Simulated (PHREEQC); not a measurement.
Part of a PHREEQC output (ion-association model, phreeqc.dat) (species under 1e-09 mol/kgw left out):

```
Initial solution 1.

-----------------------------Solution composition------------------------------

	Elements           Molality       Moles

	Cl                1.600e-04   1.600e-04
	F                 3.086e-01   3.086e-01
	N(-3)             1.400e-01   1.400e-01
	Si                2.100e-03   2.100e-03

----------------------------Description of solution----------------------------

                                       pH  =   2.937      Charge balance
                                       pe  =   4.000
    Specific Conductance (µS/cm,  25°C)  = 13077
                        Density (g/cm³)  =   1.00069
                               Volume (L)  =   1.00792
                        Activity of water  =   0.993
                 Ionic strength (mol/kgw)  =   1.435e-01
                       Mass of water (kg)  =   1.000e+00
                 Total alkalinity (eq/kg)  =  -1.688e-01
                       Temperature (°C)  =  25.00
                  Electrical balance (eq)  =  -3.556e-17
 Percent error, 100*(Cat-|An|)/(Cat+|An|)  =  -0.00
                               Iterations  =  18
                                  Total H  = 1.117328e+02
                                  Total O  = 5.550622e+01

----------------------------Distribution of species----------------------------

                                               Log       Log       Log    mole V
   Species          Molality    Activity  Molality  Activity     Gamma  cm³/mol

   H+              1.426e-03   1.156e-03    -2.846    -2.937    -0.091      0.00
   H2O             5.551e+01   9.932e-01     1.744    -0.003     0.000     18.07
Cl            1.600e-04
   Cl-             1.600e-04   1.184e-04    -3.796    -3.927    -0.131     18.40
F             3.086e-01
   HF              1.167e-01   1.206e-01    -0.933    -0.919     0.014     12.50
   F-              9.482e-02   6.955e-02    -1.023    -1.158    -0.135     -0.99
   HF2-            4.225e-02   3.218e-02    -1.374    -1.492    -0.118     22.39
   SiF6-2          2.100e-03   7.011e-04    -2.678    -3.154    -0.476     43.88
N(-3)         1.400e-01
   NH4+            1.400e-01   9.971e-02    -0.854    -1.001    -0.147     18.21
   NH3             4.755e-08   4.914e-08    -7.323    -7.309     0.014     24.42
Si            2.100e-03
   SiF6-2          2.100e-03   7.011e-04    -2.678    -3.154    -0.476     43.88

------------------------------Saturation indices-------------------------------

  Phase               SI** log IAP   log K(298 K,   1 atm)

  Chalcedony      -11.09    -14.65   -3.55  SiO2
  H2(g)           -13.92    -17.02   -3.10  H2
  H2O(g)           -1.51     -0.00    1.50  H2O
  NH3(g)           -9.10     -7.31    1.80  NH3
  O2(g)           -55.45    -58.34   -2.89  O2
  Quartz          -10.67    -14.65   -3.98  SiO2
  SiO2(a)         -11.93    -14.65   -2.71  SiO2

**For a gas, SI = log10(fugacity). Fugacity = pressure * phi / 1 atm.
  For ideal gases, phi = 1.
```

Problem. What share of the F does its main species hold, and what mean charge does dissolved F carry?

Solution. HF holds 38 % of the F; over all its species the charge per F is -0.46.

Precipitation was switched off in this run. SiF6-2 is the database's only silicon fluoride. Rows of some solids may be left out of the saturation table. The pe isn't typed and stays at its default of 4, so the indices of metals, sulfur and redox gases mean little. The printed conductance leaves out ions that have no diffusion coefficient in the database.
